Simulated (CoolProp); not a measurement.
A single-stage vapour-compression cycle with the fluid: evaporating at 314.15 K (dew point), condensing at 368.15 K (bubble point), superheat 0 K, subcooling 2 K, compressor efficiency 0.9, no pressure losses. The same conditions are run with several fluids, on thermodynamics alone (safety and materials aside).

The numbers come from the reference Helmholtz-energy equation of state of each fluid (n-butane: Bücker 2006; isobutane: Bücker 2006; acetone: Lemmon 2006; tetrahydrofuran: Fiedler 2023; R1234ze(E): Thol 2016; R21: Platzer 1990) in CoolProp. The equations of Platzer and Polt are older, rougher fits.

```json
[
 {"fluid": "n-butane", "cooling COP": "3.67", "pressure ratio": "3.55", "discharge temperature (K)": "368.1", "refrigerating effect (kJ/kg)": "202", "volumetric capacity (kJ/m³)": "1950"},
 {"fluid": "isobutane", "cooling COP": "3.36", "pressure ratio": "3.32", "discharge temperature (K)": "368.2", "refrigerating effect (kJ/kg)": "165", "volumetric capacity (kJ/m³)": "2320"},
 {"fluid": "acetone", "cooling COP": "4.51", "pressure ratio": "5.56", "discharge temperature (K)": "383.9", "refrigerating effect (kJ/kg)": "400", "volumetric capacity (kJ/m³)": "543"},
 {"fluid": "tetrahydrofuran", "cooling COP": "4.53", "pressure ratio": "5.70", "discharge temperature (K)": "377.0", "refrigerating effect (kJ/kg)": "336", "volumetric capacity (kJ/m³)": "394"},
 {"fluid": "R1234ze(E)", "cooling COP": "2.88", "pressure ratio": "3.48", "discharge temperature (K)": "371.3", "refrigerating effect (kJ/kg)": "69.9", "volumetric capacity (kJ/m³)": "2920"},
 {"fluid": "R21", "cooling COP": "4.29", "pressure ratio": "3.93", "discharge temperature (K)": "388.2", "refrigerating effect (kJ/kg)": "162", "volumetric capacity (kJ/m³)": "2110"}
]
```

The compression ends wet for: n-butane; isobutane.
